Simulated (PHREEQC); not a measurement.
PHREEQC input (ion-association model, phreeqc.dat):

```
SOLUTION 1
  temp 5
  units mol/kgw
  pH 7 charge
  S(6) 0.32031
  Li 0.00062
END
```

Output:

```
Initial solution 1.

-----------------------------Solution composition------------------------------

	Elements           Molality       Moles

	Li                6.200e-04   6.200e-04
	S(6)              3.203e-01   3.203e-01

----------------------------Description of solution----------------------------

                                       pH  =   0.546      Charge balance
                                       pe  =   4.000
    Specific Conductance (µS/cm,   5°C)  = 63555
                        Density (g/cm³)  =   1.02002
                               Volume (L)  =   1.01118
                        Activity of water  =   0.988
                 Ionic strength (mol/kgw)  =   4.145e-01
                       Mass of water (kg)  =   1.000e+00
                 Total alkalinity (eq/kg)  =  -6.400e-01
                       Temperature (°C)  =   5.00
                  Electrical balance (eq)  =   4.996e-15
 Percent error, 100*(Cat-|An|)/(Cat+|An|)  =   0.00
                               Iterations  =  13
                                  Total H  = 1.116524e+02
                                  Total O  = 5.678746e+01

----------------------------Distribution of species----------------------------

                                               Log       Log       Log    mole V
   Species          Molality    Activity  Molality  Activity     Gamma  cm³/mol

   H+              3.668e-01   2.846e-01    -0.436    -0.546    -0.110      0.00
   OH-             9.879e-15   6.473e-15   -14.005   -14.189    -0.184     -4.58
   H2O             5.551e+01   9.883e-01     1.744    -0.005     0.000     18.02
H(0)          1.290e-12
   H2              6.451e-13   7.097e-13   -12.190   -12.149     0.041     28.63
Li            6.200e-04
   Li+             5.911e-04   4.272e-04    -3.228    -3.369    -0.141     -0.26
   LiSO4-          2.891e-05   2.021e-05    -4.539    -4.694    -0.155     (0)
O(0)          0.000e+00
   O2              0.000e+00   0.000e+00   -75.052   -75.011     0.041     28.29
S(6)          3.203e-01
   HSO4-           2.732e-01   2.015e-01    -0.564    -0.696    -0.132     38.68
   SO4-2           4.711e-02   1.084e-02    -1.327    -1.965    -0.638     12.20
   LiSO4-          2.891e-05   2.021e-05    -4.539    -4.694    -0.155     (0)

------------------------------Saturation indices-------------------------------

  Phase               SI** log IAP   log K(278 K,   1 atm)

  H2(g)            -9.11    -12.15   -3.03  H2
  H2O(g)           -2.06     -0.01    2.06  H2O
  O2(g)           -72.30    -75.01   -2.71  O2

**For a gas, SI = log10(fugacity). Fugacity = pressure * phi / 1 atm.
  For ideal gases, phi = 1.
```

This is a speciation only: nothing precipitates in the calculation. Species that the database lacks are ignored. Away from 25 °C the constants follow the database's enthalpies or fits; those with neither stay at their 25 °C values. Rows of some solids may be left out of the saturation table. The pe isn't typed and stays at its default of 4, so the indices of metals, sulfur and redox gases mean little. Solids whose constants lack an enthalpy keep their 25 °C log K in the table.
